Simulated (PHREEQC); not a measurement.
Make-up at 65 °C: 0.0039 mol HF, 0.091 mol NaF, 0.0018 mol H4SiO4 and 0.0011 mol H3PO4 per kg of water. Closed to the air; pH follows from the charge balance.

All values are PHREEQC results (ion-association model, phreeqc.dat), not measurements.

Each row changes one thing in this solution. No solid was allowed to form.

```json
[
 {"case": "as made", "pH": "5.49", "ionic strength (mol/kgw)": "0.0896", "F- (mol/kgw)": "0.0851", "H2PO4- (mol/kgw)": "0.00104", "SiF6-2 (mol/kgw)": "0.00103", "H4SiO4 (mol/kgw)": "0.000767", "SI of Chalcedony (SiO2)": "+0.04"},
 {"case": "NaF left out", "pH": "2.83", "ionic strength (mol/kgw)": "0.00160", "F- (mol/kgw)": "0.000651", "H2PO4- (mol/kgw)": "0.000833", "SiF6-2 (mol/kgw)": "3.61e-5", "H4SiO4 (mol/kgw)": "0.00176", "SI of Chalcedony (SiO2)": "+0.39"},
 {"case": "diluted 2-fold with water", "pH": "5.13", "ionic strength (mol/kgw)": "0.0452", "F- (mol/kgw)": "0.0433", "H2PO4- (mol/kgw)": "0.000539", "SiF6-2 (mol/kgw)": "0.000378", "H4SiO4 (mol/kgw)": "0.000522", "SI of Chalcedony (SiO2)": "-0.13"},
 {"case": "H4SiO4 replaced by Na2SiO3 at the same molality", "pH": "5.76", "ionic strength (mol/kgw)": "0.0922", "F- (mol/kgw)": "0.0901", "H2PO4- (mol/kgw)": "0.00100", "SiF6-2 (mol/kgw)": "0.000243", "H4SiO4 (mol/kgw)": "0.00156", "SI of Chalcedony (SiO2)": "+0.35"},
 {"case": "0.049 mol/kgw HCl added", "pH": "3.27", "ionic strength (mol/kgw)": "0.0925", "F- (mol/kgw)": "0.0315", "H2PO4- (mol/kgw)": "0.00101", "SiF6-2 (mol/kgw)": "0.00180", "H4SiO4 (mol/kgw)": "7.18e-10", "SI of Chalcedony (SiO2)": "-5.99"},
 {"case": "0.0019 mol/kgw Na2CO3 added", "pH": "5.72", "ionic strength (mol/kgw)": "0.0925", "F- (mol/kgw)": "0.0896", "H2PO4- (mol/kgw)": "0.00101", "SiF6-2 (mol/kgw)": "0.000306", "H4SiO4 (mol/kgw)": "0.00149", "SI of Chalcedony (SiO2)": "+0.33"}
]
```

Some of these states are supersaturated (in Quartz (slow to form), Chalcedony (slow to form), for instance). Away from 25 °C the constants follow the database's enthalpies or fits; those with neither stay at their 25 °C values. SiF6-2 is the database's only silicon fluoride.
